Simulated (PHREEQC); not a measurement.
PHREEQC input (Pitzer model, pitzer.dat):

```
SOLUTION 1
  temp 25
  units mol/kgw
  pH 7 charge
  S(6) 0.00245
  Cl 0.012
  Sr 0.006
  Br 4.65e-05
  K 4.65e-05
END
```

Output (species under 1e-12 mol/kgw left out):

```
Initial solution 1.

-----------------------------Solution composition------------------------------

	Elements           Molality       Moles

	Br                4.650e-05   4.650e-05
	Cl                1.200e-02   1.200e-02
	K                 4.650e-05   4.650e-05
	S(6)              2.450e-03   2.450e-03
	Sr                6.000e-03   6.000e-03

----------------------------Description of solution----------------------------

                                       pH  =   2.408      Charge balance
                                       pe  =   4.000
    Specific Conductance (µS/cm,  25°C)  = 3120
                        Density (g/cm³)  =   0.99808
                               Volume (L)  =   1.00313
                        Activity of water  =   1.000
                 Ionic strength (mol/kgw)  =   2.462e-02
                       Mass of water (kg)  =   1.000e+00
                 Total alkalinity (eq/kg)  =  -4.900e-03
                       Temperature (°C)  =  25.00
                  Electrical balance (eq)  =  -6.987e-13
 Percent error, 100*(Cat-|An|)/(Cat+|An|)  =  -0.00
                               Iterations  =  15
                         Gamma iterations  =   3
                      Osmotic coefficient  =   0.90165
                         Density of water  =   0.99704
                                  Total H  = 1.110173e+02
                                  Total O  = 5.551602e+01

----------------------------Distribution of species----------------------------

                                                    MacInnes  MacInnes
                                MacInnes       Log       Log       Log    mole V
   Species          Molality    Activity  Molality  Activity     Gamma  cm³/mol

   H+              4.512e-03   3.910e-03    -2.346    -2.408    -0.062      0.00
   OH-             3.093e-12   2.588e-12   -11.510   -11.587    -0.078     -3.96
   H2O             5.551e+01   9.996e-01     1.744    -0.000     0.000     18.07
Br            4.650e-05
   Br-             4.650e-05   3.994e-05    -4.333    -4.399    -0.066     24.78
Cl            1.200e-02
   Cl-             1.200e-02   1.029e-02    -1.921    -1.988    -0.067     18.19
K             4.650e-05
   K+              4.650e-05   4.019e-05    -4.333    -4.396    -0.063      9.12
S(6)          2.450e-03
   SO4-2           2.062e-03   8.766e-04    -2.686    -3.057    -0.372     15.01
   HSO4-           3.875e-04   3.265e-04    -3.412    -3.486    -0.074     40.39
Sr            6.000e-03
   Sr+2            6.000e-03   3.178e-03    -2.222    -2.498    -0.276    -17.44

------------------------------Saturation indices-------------------------------

  Phase               SI** log IAP   log K(298 K,   1 atm)

  Arcanite         -9.97    -11.85   -1.88  K2SO4
  Celestite         1.10     -5.56   -6.66  SrSO4
  H2O(g)           -1.50     -0.00    1.50  H2O
  Misenite        -60.21    -71.01  -10.81  K8H6(SO4)7
  Sylvite          -7.28     -6.38    0.90  KCl

**For a gas, SI = log10(fugacity). Fugacity = pressure * phi / 1 atm.
  For ideal gases, phi = 1.
```

No solid was allowed to form. Saturation is exceeded, for instance for Celestite; the values hold only as long as no solid forms. Rows of some solids may be left out of the saturation table. The pe isn't typed and stays at its default of 4, so the indices of metals, sulfur and redox gases mean little.
